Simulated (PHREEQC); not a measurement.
Consider water at 75 °C with 0.027 mol CaCl2, 0.00053 mol NaF and 0.0004 mol MgSO4 per kg of water. Closed to the air; pH follows from the charge balance.

All values are PHREEQC results (ion-association model, wateq4f.dat), not measurements.

Problem. Give the saturation index SI = log(IAP/K) of Gypsum (CaSO4:2H2O), Brucite (Mg(OH)2), Fluorite (CaF2), before anything precipitates. Which could form?

Solution. Gypsum -1.44; Brucite -4.88; Fluorite +1.25. Supersaturated: Fluorite. (pH 6.47.)

Constants without temperature data keep their 25 °C values here.
